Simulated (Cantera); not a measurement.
## Dilute partial oxidation

An isothermal, constant-pressure homogeneous reactor starts with 0.267 % C2H4, 0.693 % O2, 99.0 % N2, equivalence ratio 1.2, at 1375 K and 1.60 bar.

Model: GRI-Mech 3.0 (53 species, 325 reactions), integrated in Cantera. GRI-Mech 3.0 was tuned for natural gas; its chemistry of ethylene as a main component is partial and can be far from experiment.

| t (s) | x C2H4 | x O2 | x H2O | x NO2 | x CH2 | x O | x H2O2 |
|---|---|---|---|---|---|---|---|
| 0.000200 | 0.00267 | 0.00693 | 2.73e-7 | <1e-12 | 3.46e-11 | 6.25e-8 | 1.47e-11 |
| 0.000632 | 0.000176 | 0.00333 | 0.00243 | 2.01e-10 | 2.68e-6 | 3.50e-5 | 2.94e-8 |
| 0.00200 | <1e-12 | 0.000599 | 0.00432 | 5.06e-10 | <1e-12 | 0.000155 | 4.52e-8 |
| 0.00632 | <1e-12 | 6.38e-5 | 0.00448 | 1.63e-10 | <1e-12 | 1.77e-5 | 1.00e-8 |
| 0.0200 | <1e-12 | 3.28e-6 | 0.00453 | 3.31e-11 | <1e-12 | 9.48e-7 | 8.42e-10 |
| 0.0632 | <1e-12 | 2.04e-7 | 0.00455 | 7.78e-12 | <1e-12 | 5.63e-8 | 5.77e-11 |
| 0.200 | <1e-12 | 1.35e-8 | 0.00456 | 1.87e-12 | <1e-12 | 3.23e-9 | 3.42e-12 |
| 0.632 | <1e-12 | 9.51e-10 | 0.00456 | <1e-12 | <1e-12 | 1.92e-10 | <1e-12 |
| 2.00 | <1e-12 | 9.46e-11 | 0.00456 | <1e-12 | <1e-12 | 2.22e-11 | <1e-12 |
| 6.32 | <1e-12 | 2.14e-11 | 0.00456 | <1e-12 | <1e-12 | 7.13e-12 | <1e-12 |
| 20.0 | <1e-12 | 1.18e-11 | 0.00456 | <1e-12 | <1e-12 | 4.18e-12 | <1e-12 |
x: mole fraction; the columns are a selection and need not sum to one.

Equilibrium at this temperature and pressure: C2H4 <1e-12, O2 2.02e-12, H2O 0.00456, NO2 <1e-12, CH2 <1e-12, O <1e-12, H2O2 <1e-12 (gas phase only).
